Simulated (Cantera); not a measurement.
A perfectly stirred reactor is fed with CH4 : H2O = 1 : 6.3 (molar parts), at 370000 Pa; it is held at 1398 K, and followed from long to short residence time.

Model: GRI-Mech 3.0 (53 species, 325 reactions), integrated in Cantera.

One state of this run: x CH4 = 0.134; x H2O = 0.861; x H2O2 = <1e-12; x H2 = 0.00339; x CH2O = 3.45e-6. x: mole fraction; the columns are a selection and need not sum to one.

### Question
Which value of τ (s) does it belong to?
A. 0.0031
B. 0.046
C. 2.6
D. 0.67

### Answer
B, 0.046
